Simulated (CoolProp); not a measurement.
The fluid at 546.99 K and 0.567 MPa is throttled through a valve to 0.322 MPa with no heat exchange. The same conditions are run with several fluids, on thermodynamics alone (safety and materials aside).

Model: reference Helmholtz-energy equation of state of each fluid (dodecamethylpentasiloxane (MD3M): Thol 2019; dodecamethylcyclohexasiloxane (D6): Colonna 2008; decamethylcyclopentasiloxane (D5): Thol 2019; tetradecamethylhexasiloxane (MD4M): Thol 2019; n-dodecane: Lemmon 2004), in CoolProp.

```csv
fluid,temperature change (K),final phase,final density (kg/m³)
dodecamethylpentasiloxane (MD3M),-0.1,liquid,?
dodecamethylcyclohexasiloxane (D6),-0.1,liquid,?
decamethylcyclopentasiloxane (D5),?,"two-phase, vapour fraction 0.146",?
tetradecamethylhexasiloxane (MD4M),?,liquid,?
n-dodecane,?,"two-phase, vapour fraction 0.034",?
```

Task: Fill in the missing entries.

Result: 
- dodecamethylpentasiloxane (MD3M), final density (kg/m³): 593
- dodecamethylcyclohexasiloxane (D6), final density (kg/m³): 662
- decamethylcyclopentasiloxane (D5), temperature change (K): -6.0
- decamethylcyclopentasiloxane (D5), final density (kg/m³): 178
- tetradecamethylhexasiloxane (MD4M), temperature change (K): -0.0
- tetradecamethylhexasiloxane (MD4M), final density (kg/m³): 621
- n-dodecane, temperature change (K): -2.3
- n-dodecane, final density (kg/m³): 242
